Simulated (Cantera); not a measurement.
Charge: 1 mol Ti, a varied amount of NH3, 30 mol H2, at 752 °C and 1.00 bar.

Method: chemical equilibrium by Gibbs-energy minimisation in Cantera with the NASA 1993 tables (ideal gas, pure condensed phases). Candidate condensed phases: Ti, TiN; 10 gas species. TiN: taken at fixed stoichiometry. Kinetics and transport are ignored.

Question: At 4.1 mol NH3, list the 3 most abundant gas species with their mole fractions, and the condensed phases.

Answer: H2 0.959, N2 0.0411, NH3 9.42e-5. Condensed: TiN(s).
